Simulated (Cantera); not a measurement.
Input: 1 mol Pb, 2.3 mol NH3, 32 mol CO, held at 1.00 bar.

Cantera equilibrium calculation (NASA polynomials, part measured and part estimated; ideal gas, pure solids and liquids). Candidate condensed phases: C, C6H6, C7H8, C8H18, H2O, Pb, PbO, PbO2, Pb3O4; 139 gas species. Rates play no part.

Q: What share of the Pb ends up in condensed phases as a function of T (°C), at 602, 702, 802, 902, 1002, 1102, 1202, 1302, 1402, 1502, 1602, 1702?

A: 
```json
[
 {"T (°C)": "602", "Pb condensed (%)": "100.0", "as": "Pb(l)"},
 {"T (°C)": "702", "Pb condensed (%)": "100.0", "as": "Pb(l)"},
 {"T (°C)": "802", "Pb condensed (%)": "99.7", "as": "Pb(l)"},
 {"T (°C)": "902", "Pb condensed (%)": "98.4", "as": "Pb(l)"},
 {"T (°C)": "1002", "Pb condensed (%)": "93.1", "as": "Pb(l)"},
 {"T (°C)": "1102", "Pb condensed (%)": "75.9", "as": "Pb(l)"},
 {"T (°C)": "1202", "Pb condensed (%)": "28.3", "as": "Pb(l)"},
 {"T (°C)": "1302", "Pb condensed (%)": "0.0", "as": "-"},
 {"T (°C)": "1402", "Pb condensed (%)": "0.0", "as": "-"},
 {"T (°C)": "1502", "Pb condensed (%)": "0.0", "as": "-"},
 {"T (°C)": "1602", "Pb condensed (%)": "0.0", "as": "-"},
 {"T (°C)": "1702", "Pb condensed (%)": "0.0", "as": "-"}
]
```
